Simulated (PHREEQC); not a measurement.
0.088 mol of Pyrite (FeS2) reacts with 1 kg of water holding 0.0026 mol/kgw KCl at 25 °C by the database's rate law, with log area 1.9 (m² per mol), exponents 0.67, 0.5 (O2) and -0.11 (H+). Oxygen alone is held at its pressure in air (log pO2 = -0.68). The system is closed to CO2. Nothing may precipitate in this run.

Equilibrium calculation in PHREEQC: ion-association model, phreeqc.dat.

**Question.** Predict pH, dissolved Fe (mol/kgw), dissolved S (mol/kgw) at time (s) = 1990000, 3.15e7.

**Answer.** 
```tsv
time (s)	pH	dissolved Fe (mol/kgw)	dissolved S (mol/kgw)
1990000	2.59	0.00298	0.00595
3.15e7	1.82	0.0333	0.0666
```

Along this series the solution becomes supersaturated in solids that the run did not let form, among them Goethite, Jarosite-K.
